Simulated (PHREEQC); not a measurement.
Part of a PHREEQC output (ion-association model, phreeqc.dat) (species under 1e-09 mol/kgw left out):

```
Initial solution 1.

-----------------------------Solution composition------------------------------

	Elements           Molality       Moles

	Al                2.800e-04   2.800e-04
	Br                2.000e-01   2.000e-01
	Cl                1.300e-04   1.300e-04
	N(-3)             2.000e-01   2.000e-01
	Na                2.800e-04   2.800e-04
	Tma               1.300e-04   1.300e-04

----------------------------Description of solution----------------------------

                                       pH  =   5.350      Charge balance
                                       pe  =   4.000
    Specific Conductance (µS/cm,  76°C)  = 55136
                        Density (g/cm³)  =   0.98495
                               Volume (L)  =   1.03521
                        Activity of water  =   0.993
                 Ionic strength (mol/kgw)  =   2.002e-01
                       Mass of water (kg)  =   1.000e+00
                 Total alkalinity (eq/kg)  =   1.120e-03
                       Temperature (°C)  =  76.00
                  Electrical balance (eq)  =   7.665e-17
 Percent error, 100*(Cat-|An|)/(Cat+|An|)  =   0.00
                               Iterations  =   8
                                  Total H  = 1.118129e+02
                                  Total O  = 5.550700e+01

----------------------------Distribution of species----------------------------

                                               Log       Log       Log    mole V
   Species          Molality    Activity  Molality  Activity     Gamma  cm³/mol

   H+              5.719e-06   4.466e-06    -5.243    -5.350    -0.107      0.00
   OH-             7.001e-08   4.781e-08    -7.155    -7.320    -0.166     -3.62
   H2O             5.551e+01   9.932e-01     1.744    -0.003     0.000     18.49
Al            2.800e-04
   Al(OH)2+        1.330e-04   9.649e-05    -3.876    -4.015    -0.139     (0)
   Al(OH)4-        9.643e-05   6.815e-05    -4.016    -4.167    -0.151     (0)
   Al(OH)3         4.280e-05   4.482e-05    -4.369    -4.348     0.020     (0)
   AlOH+2          7.310e-06   2.023e-06    -5.136    -5.694    -0.558    -28.81
   Al+3            4.206e-07   4.548e-08    -6.376    -7.342    -0.966    -44.15
Br            2.000e-01
   Br-             2.000e-01   1.339e-01    -0.699    -0.873    -0.174     25.39
Cl            1.300e-04
   Cl-             1.300e-04   8.991e-05    -3.886    -4.046    -0.160     18.14
N(-3)         2.000e-01
   NH4+            1.997e-01   1.308e-01    -0.700    -0.884    -0.184     18.41
   NH3             3.381e-04   3.541e-04    -3.471    -3.451     0.020     24.48
Na            2.800e-04
   Na+             2.800e-04   2.027e-04    -3.553    -3.693    -0.140      0.52
Tma           1.300e-04
   Tma+            1.300e-04   9.038e-05    -3.886    -4.044    -0.158     (0)

------------------------------Saturation indices-------------------------------

  Phase               SI** log IAP   log K(349 K,   1 atm)

  Al(OH)3(a)        0.74      8.70    7.96  Al(OH)3
  Gibbsite          3.03      8.70    5.67  Al(OH)3
  H2(g)           -18.91    -22.04   -3.13  H2
  H2O(g)           -0.41     -0.00    0.40  H2O
  Halite           -9.34     -7.74    1.61  NaCl
  NH3(g)           -4.37     -3.45    0.92  NH3
  O2(g)           -31.15    -34.25   -3.10  O2

**For a gas, SI = log10(fugacity). Fugacity = pressure * phi / 1 atm.
  For ideal gases, phi = 1.
```

What share of the Al does its main species hold, and what mean charge does dissolved Al carry?

Al(OH)2+ holds 48 % of the Al; over all its species the charge per Al is 0.19.

Precipitation was switched off in this run. Saturation is exceeded, for instance for Al(OH)3(a), Gibbsite (slow to form); the values hold only as long as no solid forms. (CH3)4N+ isn't in the database: it is added as a free cation with an ion size of 4 Å. Away from 25 °C the constants follow the database's enthalpies or fits; those with neither stay at their 25 °C values. Rows of some solids may be left out of the saturation table. The pe isn't typed and stays at its default of 4, so the indices of metals, sulfur and redox gases mean little. Solids whose constants lack an enthalpy keep their 25 °C log K in the table.
